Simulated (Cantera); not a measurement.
A Cantera script and its output.

```python
import numpy as np
import cantera as ct

gas = ct.Solution("gri30.yaml")
gas.TPX = 1625, 2000000, {'C2H4': 1, 'O2': 9.09, 'N2': 34.2}
reactor = ct.IdealGasReactor(gas, energy="on", clone=False)
net = ct.ReactorNet([reactor])
net.rtol, net.atol = 1e-08, 1e-16
show = ['C2H4', 'O2', 'CH4', 'C2H', 'CH3', 'CH2CO', 'CO']
times = np.geomspace(1e-06, 0.4, 16)

steps = ct.SolutionArray(gas, extra=["t"])
rows = []
print(f"{'t/s':>10s}{'T/K':>9s}{'P/Pa':>11s}" + "".join(f"{s:>11s}" for s in show))
for t in times:
    while net.time < t:
        t_next = net.step()
        steps.append(gas.state, t=t_next)
    rows.append([np.interp(t, steps.t, y) for y in (steps.T, steps.P, *steps(*show).X.T)])
    print(f"{t:10.3e}{rows[-1][0]:9.1f}{rows[-1][1]:11.4g}" + "".join(f"{x:11.3e}" for x in rows[-1][2:]))
rate = np.gradient(steps.T, steps.t)
print("integrator steps:", len(steps.t))
if steps.T.max() > steps.T[0] + 200:
    print(f"time of steepest temperature rise: {steps.t[rate.argmax()]:.4e} s")
gas.TPX = 1625, 2000000, {'C2H4': 1, 'O2': 9.09, 'N2': 34.2}
gas.equilibrate("UV")
print(f"equilibrium (UV): T = {gas.T:.1f} K  " + "  ".join(f"{s} {gas[s].X[0]:.3e}" for s in show))
```

Result:

```
       t/s      T/K       P/Pa       C2H4         O2        CH4        C2H        CH3      CH2CO         CO
 1.000e-06   1625.0      2e+06  2.256e-02  2.052e-01  6.738e-08  2.602e-12  3.151e-06  3.791e-06  4.554e-06
 2.363e-06   1756.2  2.176e+06  1.249e-02  1.903e-01  3.045e-04  3.494e-07  5.191e-04  3.319e-03  8.575e-03
 5.584e-06   2487.7  3.086e+06  2.466e-21  1.380e-01  3.337e-14  8.729e-18  3.564e-13  6.928e-14  8.788e-03
 1.320e-05   2577.4  3.181e+06  4.115e-23  1.360e-01  8.648e-15  4.223e-19  7.199e-14  3.220e-15  1.401e-03
 3.118e-05   2579.2  3.183e+06  4.773e-24  1.358e-01  1.374e-15  5.551e-20  1.131e-14  4.322e-16  1.175e-03
 7.368e-05   2577.5   3.18e+06  6.430e-26  1.354e-01  1.959e-17  7.606e-22  1.607e-16  6.014e-18  1.167e-03
 1.741e-04   2573.8  3.176e+06  6.468e-29  1.347e-01  2.719e-19  9.602e-25  2.227e-18  5.566e-21  1.150e-03
 4.114e-04   2566.1  3.166e+06  4.911e-29  1.332e-01  2.461e-19  7.281e-25  1.986e-18  4.318e-21  1.115e-03
 9.722e-04   2553.4   3.15e+06  3.739e-29  1.308e-01  2.107e-19  5.312e-25  1.657e-18  3.470e-21  1.060e-03
 2.297e-03   2539.7  3.133e+06  2.772e-29  1.282e-01  1.775e-19  3.766e-25  1.358e-18  2.727e-21  1.002e-03
 5.429e-03   2533.3  3.124e+06  2.408e-29  1.270e-01  1.637e-19  3.205e-25  1.236e-18  2.433e-21  9.762e-04
 1.283e-02   2532.7  3.124e+06  2.377e-29  1.269e-01  1.624e-19  3.158e-25  1.225e-18  2.407e-21  9.739e-04
 3.031e-02   2532.7  3.124e+06  2.377e-29  1.269e-01  1.624e-19  3.157e-25  1.225e-18  2.407e-21  9.738e-04
 7.163e-02   2532.7  3.124e+06  2.377e-29  1.269e-01  1.624e-19  3.157e-25  1.225e-18  2.407e-21  9.738e-04
 1.693e-01   2532.7  3.124e+06  2.377e-29  1.269e-01  1.624e-19  3.157e-25  1.225e-18  2.407e-21  9.738e-04
 4.000e-01   2532.7  3.124e+06  2.377e-29  1.269e-01  1.624e-19  3.157e-25  1.225e-18  2.407e-21  9.738e-04
integrator steps: 1601
time of steepest temperature rise: 2.7591e-06 s
equilibrium (UV): T = 2532.7 K  C2H4 3.202e-29  O2 1.269e-01  CH4 2.395e-19  C2H 3.433e-25  CH3 1.806e-18  CH2CO 3.827e-21  CO 9.738e-04
```

Model: GRI-Mech 3.0 (53 species, 325 reactions), integrated in Cantera. GRI-Mech 3.0 was tuned for natural gas; its chemistry of ethylene as a main component is partial and can be far from experiment. The pressure lies above the range GRI-Mech 3.0 was tuned for (to about 10 atm).
